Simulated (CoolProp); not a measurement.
The fluid at 293.15 K and 7 MPa is throttled through a valve to 1.83 MPa with no heat exchange. The same conditions are run with several fluids, on thermodynamics alone (safety and materials aside).

Values from CoolProp's reference Helmholtz-energy equation of state of each fluid (CHF3 (R23): Penoncello 2003; n-perfluorohexane: Gao 2022; R124: de Vries 1995; R134a: Tillner-Roth 1994; n-dodecane: Lemmon 2004).

```json
[
 {"fluid": "CHF3 (R23)", "temperature change (K)": "…", "final phase": "…", "final density (kg/m³)": "…"},
 {"fluid": "n-perfluorohexane", "temperature change (K)": "+1.6", "final phase": "liquid", "final density (kg/m³)": "1690"},
 {"fluid": "R124", "temperature change (K)": "…", "final phase": "liquid", "final density (kg/m³)": "…"},
 {"fluid": "R134a", "temperature change (K)": "+0.6", "final phase": "liquid", "final density (kg/m³)": "…"},
 {"fluid": "n-dodecane", "temperature change (K)": "…", "final phase": "liquid", "final density (kg/m³)": "…"}
]
```

Problem. Complete the blanks.

Solution. 
- CHF3 (R23), temperature change (K): -31.0
- CHF3 (R23), final phase: two-phase, vapour fraction 0.308
- CHF3 (R23), final density (kg/m³): 228
- R124, temperature change (K): +1.1
- R124, final density (kg/m³): 1380
- R134a, final density (kg/m³): 1230
- n-dodecane, temperature change (K): +2.2
- n-dodecane, final density (kg/m³): 749
